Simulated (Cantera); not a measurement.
Source: NASA polynomial tables (part measured, part estimated), evaluated in Cantera. Values are per mole of reaction as written; species without (g) are pure solids or liquids, kept so even where they would boil at 1 bar.

Problem. Between 450 and 1050 K, where is each reaction favourable under standard conditions?
- NO(g) + Cr = CrN + O(g)

Solution. 
- NO(g) + Cr = CrN + O(g): ΔG° is 56 kJ at 450 K and 70 kJ at 1050 K; it stays positive (K < 1). ΔH° is 50 kJ and ΔS° -20 J/K at 1050 K.
